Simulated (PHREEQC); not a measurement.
Part of a PHREEQC output (ion-association model, wateq4f.dat) (species under 1e-09 mol/kgw left out):

```
Initial solution 1.

-----------------------------Solution composition------------------------------

	Elements           Molality       Moles

	F                 1.560e-02   1.560e-02
	N(-3)             5.200e-03   5.200e-03
	Si                2.600e-03   2.600e-03

----------------------------Description of solution----------------------------

                                       pH  =   3.445      Charge balance
                                       pe  =   4.000
                        Activity of water  =   1.000
                 Ionic strength (mol/kgw)  =   6.448e-03
                       Mass of water (kg)  =   1.000e+00
                 Total alkalinity (eq/kg)  =  -1.040e-02
                       Temperature (°C)  =  88.00
                  Electrical balance (eq)  =   2.314e-14
 Percent error, 100*(Cat-|An|)/(Cat+|An|)  =   0.00
                               Iterations  =  17
                                  Total H  = 1.110472e+02
                                  Total O  = 5.551319e+01

----------------------------Distribution of species----------------------------

                                               Log       Log       Log    mole V
   Species          Molality    Activity  Molality  Activity     Gamma  cm³/mol

   H+              3.914e-04   3.590e-04    -3.407    -3.445    -0.038      0.00
   OH-             1.052e-09   9.539e-10    -8.978    -9.021    -0.043     (0)
   H2O             5.551e+01   9.997e-01     1.744    -0.000     0.000     18.64
F             1.560e-02
   HF              6.460e-03   6.469e-03    -2.190    -2.189     0.001     (0)
   F-              3.774e-03   3.421e-03    -2.423    -2.466    -0.043     (0)
   SiF6-2          8.574e-04   5.869e-04    -3.067    -3.231    -0.165     (0)
   HF2-            1.018e-04   9.230e-05    -3.992    -4.035    -0.043     (0)
   H2F2            8.827e-06   8.840e-06    -5.054    -5.054     0.001     (0)
N(-3)         5.200e-03
   NH4+            5.200e-03   4.719e-03    -2.284    -2.326    -0.042     (0)
   NH3             2.861e-07   2.861e-07    -6.543    -6.543     0.000     (0)
Si            2.600e-03
   H4SiO4          1.743e-03   1.745e-03    -2.759    -2.758     0.001     (0)
   SiF6-2          8.574e-04   5.869e-04    -3.067    -3.231    -0.165     (0)
   H3SiO4-         3.576e-09   3.245e-09    -8.447    -8.489    -0.042     (0)

------------------------------Saturation indices-------------------------------

  Phase               SI** log IAP   log K(361 K,   1 atm)

  Chalcedony        0.19     -2.76   -2.95  SiO2
  Cristobalite      0.13     -2.76   -2.88  SiO2
  H2(g)           -14.89    -18.26   -3.37  H2
  H2O(g)           -0.16     -0.00    0.16  H2O
  NH3(g)           -7.27     -6.54    0.73  NH3
  O2(g)           -35.95    -39.07   -3.11  O2
  Quartz            0.46     -2.76   -3.21  SiO2
  Silicagel        -0.31     -2.76   -2.45  SiO2
  SiO2(a)          -0.47     -2.76   -2.28  SiO2

**For a gas, SI = log10(fugacity). Fugacity = pressure * phi / 1 atm.
  For ideal gases, phi = 1.
```

Problem. What share of the F does its main species hold, and what mean charge does dissolved F carry?

Solution. HF holds 41 % of the F; over all its species the charge per F is -0.36.

Precipitation was switched off in this run. Examples of supersaturated solids here: Quartz (slow to form), Chalcedony (slow to form). Others may be too. Away from 25 °C the constants follow the database's enthalpies or fits; those with neither stay at their 25 °C values. SiF6-2 is the database's only silicon fluoride. Rows of some solids may be left out of the saturation table. The pe isn't typed and stays at its default of 4, so the indices of metals, sulfur and redox gases mean little. Solids whose constants lack an enthalpy keep their 25 °C log K in the table.
